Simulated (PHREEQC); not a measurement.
Part of a PHREEQC output (ion-association model, wateq4f.dat) (species under 1e-09 mol/kgw left out):

```
Initial solution 1.

-----------------------------Solution composition------------------------------

	Elements           Molality       Moles

	F                 8.150e-01   8.150e-01
	N(-3)             2.300e-01   2.300e-01
	Na                4.400e-05   4.400e-05
	S(6)              7.000e-02   7.000e-02
	Si                1.150e-01   1.150e-01

----------------------------Description of solution----------------------------

                                       pH  =   1.168      Charge balance
                                       pe  =   4.000
                        Activity of water  =   0.990
                 Ionic strength (mol/kgw)  =   4.392e-01
                       Mass of water (kg)  =   1.000e+00
                 Total alkalinity (eq/kg)  =  -7.250e-01
                       Temperature (°C)  =  59.00
                  Electrical balance (eq)  =  -5.343e-13
 Percent error, 100*(Cat-|An|)/(Cat+|An|)  =  -0.00
                               Iterations  =  10
                                  Total H  = 1.121974e+02
                                  Total O  = 5.578622e+01

----------------------------Distribution of species----------------------------

                                               Log       Log       Log    mole V
   Species          Molality    Activity  Molality  Activity     Gamma  cm³/mol

   H+              8.965e-02   6.792e-02    -1.047    -1.168    -0.121      0.00
   H2O             5.551e+01   9.896e-01     1.744    -0.005     0.000     18.31
F             8.150e-01
   SiF6-2          1.150e-01   2.374e-02    -0.939    -1.624    -0.685     (0)
   HF              1.056e-01   1.168e-01    -0.976    -0.932     0.044     (0)
   H2F2            8.750e-03   9.681e-03    -2.058    -2.014     0.044     (0)
   F-              9.557e-04   5.984e-04    -3.020    -3.223    -0.203     (0)
   HF2-            4.906e-04   3.071e-04    -3.309    -3.513    -0.203     (0)
   NaF             9.375e-09   1.037e-08    -8.028    -7.984     0.044     (0)
N(-3)         2.300e-01
   NH4+            2.231e-01   1.597e-01    -0.651    -0.797    -0.145     (0)
   NH4SO4-         6.879e-03   4.637e-03    -2.162    -2.334    -0.171     (0)
   NH3             1.145e-08   1.145e-08    -7.941    -7.941     0.000     (0)
Na            4.400e-05
   Na+             4.339e-05   3.012e-05    -4.363    -4.521    -0.158     (0)
   NaSO4-          6.031e-07   4.130e-07    -6.220    -6.384    -0.164     (0)
   NaF             9.375e-09   1.037e-08    -8.028    -7.984     0.044     (0)
S(6)          7.000e-02
   HSO4-           5.175e-02   3.413e-02    -1.286    -1.467    -0.181     (0)
   SO4-2           1.137e-02   2.254e-03    -1.944    -2.647    -0.703     (0)
   NH4SO4-         6.879e-03   4.637e-03    -2.162    -2.334    -0.171     (0)
   NaSO4-          6.031e-07   4.130e-07    -6.220    -6.384    -0.164     (0)
Si            1.150e-01
   SiF6-2          1.150e-01   2.374e-02    -0.939    -1.624    -0.685     (0)
   H4SiO4          2.310e-07   2.556e-07    -6.636    -6.592     0.044     (0)

------------------------------Saturation indices-------------------------------

  Phase               SI** log IAP   log K(332 K,   1 atm)

  Chalcedony       -3.39     -6.58   -3.20  SiO2
  Cristobalite     -3.41     -6.58   -3.17  SiO2
  H2(g)           -10.34    -13.62   -3.28  H2
  H2O(g)           -0.72     -0.00    0.72  H2O
  Mirabilite      -12.05    -11.73    0.31  Na2SO4:10H2O
  NH3(g)           -9.10     -7.94    1.16  NH3
  O2(g)           -52.24    -55.30   -3.06  O2
  Quartz           -3.05     -6.58   -3.53  SiO2
  Silicagel        -3.90     -6.58   -2.68  SiO2
  SiO2(a)          -4.12     -6.58   -2.46  SiO2
  Thenardite      -11.47    -11.69   -0.22  Na2SO4

**For a gas, SI = log10(fugacity). Fugacity = pressure * phi / 1 atm.
  For ideal gases, phi = 1.
```

Question: What share of the N does its main species hold, and what mean charge does dissolved N carry?

Answer: NH4+ holds 97 % of the N; over all its species the charge per N is 0.94.

Precipitation was switched off in this run. Away from 25 °C the constants follow the database's enthalpies or fits; those with neither stay at their 25 °C values. SiF6-2 is the database's only silicon fluoride. Rows of some solids may be left out of the saturation table. The pe isn't typed and stays at its default of 4, so the indices of metals, sulfur and redox gases mean little. Solids whose constants lack an enthalpy keep their 25 °C log K in the table.
